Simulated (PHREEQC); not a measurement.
Part of a PHREEQC output (ion-association model, wateq4f.dat) (species under 1e-09 mol/kgw left out):

```
Initial solution 1.

-----------------------------Solution composition------------------------------

	Elements           Molality       Moles

	C(4)              7.300e-05   7.300e-05
	Si                1.500e-05   1.500e-05
	Tma               1.700e-03   1.700e-03

----------------------------Description of solution----------------------------

                                       pH  =  11.169      Charge balance
                                       pe  =   4.000
                        Activity of water  =   1.000
                 Ionic strength (mol/kgw)  =   1.765e-03
                       Mass of water (kg)  =   1.000e+00
                 Total alkalinity (eq/kg)  =   1.700e-03
                       Total CO2 (mol/kg)  =   7.300e-05
                       Temperature (°C)  =  25.00
                  Electrical balance (eq)  =  -4.902e-15
 Percent error, 100*(Cat-|An|)/(Cat+|An|)  =  -0.00
                               Iterations  =   8
                                  Total H  = 1.110140e+02
                                  Total O  = 5.550804e+01

----------------------------Distribution of species----------------------------

                                               Log       Log       Log    mole V
   Species          Molality    Activity  Molality  Activity     Gamma  cm³/mol

   OH-             1.548e-03   1.476e-03    -2.810    -2.831    -0.020     (0)
   H2O             5.551e+01   9.999e-01     1.744    -0.000     0.000     18.07
C(4)          7.300e-05
   CO3-2           6.483e-05   5.396e-05    -4.188    -4.268    -0.080     (0)
   HCO3-           8.167e-06   7.800e-06    -5.088    -5.108    -0.020     (0)
Si            1.500e-05
   H3SiO4-         1.421e-05   1.356e-05    -4.847    -4.868    -0.020     (0)
   H4SiO4          6.234e-07   6.237e-07    -6.205    -6.205     0.000     (0)
   H2SiO4-2        1.635e-07   1.361e-07    -6.786    -6.866    -0.080     (0)
Tma           1.700e-03
   Tma+            1.700e-03   1.622e-03    -2.770    -2.790    -0.020     (0)

------------------------------Saturation indices-------------------------------

  Phase               SI** log IAP   log K(298 K,   1 atm)

  Chalcedony       -2.65     -6.20   -3.55  SiO2
  CO2(g)           -8.46     -9.92   -1.47  CO2
  Cristobalite     -2.62     -6.20   -3.59  SiO2
  H2(g)           -30.34    -33.49   -3.15  H2
  H2O(g)           -1.51     -0.00    1.51  H2O
  O2(g)           -22.51    -25.40   -2.89  O2
  Quartz           -2.22     -6.20   -3.98  SiO2
  Silicagel        -3.19     -6.20   -3.02  SiO2
  SiO2(a)          -3.49     -6.20   -2.71  SiO2

**For a gas, SI = log10(fugacity). Fugacity = pressure * phi / 1 atm.
  For ideal gases, phi = 1.
```

### Question
What share of the Si does its main species hold, and what mean charge does dissolved Si carry?

### Answer
H3SiO4- holds 95 % of the Si; over all its species the charge per Si is -0.97.

Precipitation was switched off in this run. (CH3)4N+ isn't in the database: it is added as a free cation with an ion size of 4 Å. Rows of some solids may be left out of the saturation table. The pe isn't typed and stays at its default of 4, so the indices of metals, sulfur and redox gases mean little.
